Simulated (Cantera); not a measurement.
A freely propagating, adiabatic, planar premixed flame of 7.12 % CH₄, 0.996 % C₂H₆, 19.3 % O₂, 72.6 % N₂, equivalence ratio 0.92, unburnt at 675 K and 170000 Pa; mixture-averaged transport, grid criteria slope 0.08 and curve 0.16, no radiation.

Computed with Cantera and GRI-Mech 3.0 (53 species, 325 reactions). Burning velocities carry a grid error of a few per cent, more on coarse grids.

Task: Predict: laminar burning velocity; thermal thickness; peak x(H₂O₂); peak x(CH₂O).

Result: 
```json
{
  "laminar_burning_velocity": "141 cm/s",
  "thermal_thickness": "0.201 mm",
  "peak x(H₂O₂)": "3.08e-5",
  "peak x(CH₂O)": "0.00143"
}
```
